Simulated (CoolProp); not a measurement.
Computed with CoolProp (reference Helmholtz-energy equation of state, Akasaka 2012).

Question: For CF3OCH3 (HFE-143m), give the phase and the density (kg/m³), Joule-Thomson coefficient (K/MPa), isothermal compressibility (1/MPa) at 30.35 °C and 342 kPa; 30.35 °C and 456 kPa; 30.35 °C and 1140 kPa.

Answer: 
- 30.35 °C and 342 kPa: gas; density 14.8, Joule-Thomson coefficient 23.5, isothermal compressibility 3.20
- 30.35 °C and 456 kPa: gas; density 20.3, Joule-Thomson coefficient 24.3, isothermal compressibility 2.49
- 30.35 °C and 1140 kPa: liquid; density 1080, Joule-Thomson coefficient -0.00570, isothermal compressibility 0.00600
